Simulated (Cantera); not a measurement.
Input: 1 mol CHF₃, 0.038 mol CH₄, 0.11 mol H₂, at 2150 K and 1.40 Pa.

These are equilibrium values from Cantera (NASA tables, ideal gas, pure condensed phases), not measurements of a reactor. Candidate condensed phases: C, C₆H₆, C₇H₈, C₈H₁₈; 95 gas species. Equilibrium is a limit: real reactors are often held back by kinetics, nucleation or transport.

Base state: F 0.527, HF 0.460, CF₂ 0.00752, CF 0.00486, H 0.000803, C₃ 6.12e-5, C 4.39e-5 (mole fractions); condensed: C(graphite).

What changes in the equilibrium state with this change: pressure from 1.40 Pa to 900 Pa?


```
species            before    after
----------------  -------  -------
HF                  0.460    0.673
CF₂               0.00752    0.125
CF₄               6.36e-7    0.112
F                   0.527   0.0847
CF₃               2.74e-6  0.00469
C                 4.39e-5  6.83e-8
C(graphite), mol     1.00    0.543
```
Gases not in the tables: C₂F₆ and larger saturated fluorocarbons.

What changes in the equilibrium state with this change: H₂ from 0.11 to 3.9 mol?


```
species             before     after
----------------  --------  --------
H                 0.000803     0.451
HF                   0.460     0.388
H₂                 5.07e-7     0.160
F                    0.527  0.000792
CF₂                0.00752   1.70e-8
C₂H₂ (acetylene)     <1e-9  0.000310
CF                 0.00486   7.30e-6
C₂H                4.67e-8   2.62e-5
C(graphite), mol      1.00      1.03
```
